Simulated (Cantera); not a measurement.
Source: NASA polynomial tables (part measured, part estimated), evaluated in Cantera. Values are per mole of reaction as written; species without (g) are pure solids or liquids, kept so even where they would boil at 1 bar.

2 LiOH = H2O(g) + O(g) + 2 Li, with ΔH° = 977.2 kJ and ΔS° = 322.3 J/K at 300 K.

Q: How far is the shortcut ΔG° ≈ ΔH°(300 K) − T·ΔS°(300 K) from the full temperature-dependent value at 773, 848, 923, 998, 1073 K?

A: 
```
T (K)  shortcut (kJ)  full (kJ)  difference (kJ)  difference in log10 K  condensed phases
-----  -------------  ---------  ---------------  ---------------------  ----------------
773            728.1      727.2              0.9                  -0.06    LiOH(l), Li(l)
848            703.9      707.4             -3.4                   0.21    LiOH(l), Li(l)
923            679.8      687.9             -8.1                   0.46    LiOH(l), Li(l)
998            655.6      668.7            -13.1                   0.69    LiOH(l), Li(l)
1073           631.4      649.9            -18.5                   0.90    LiOH(l), Li(l)
```
The shortcut ignores heat capacities and the phase changes listed.
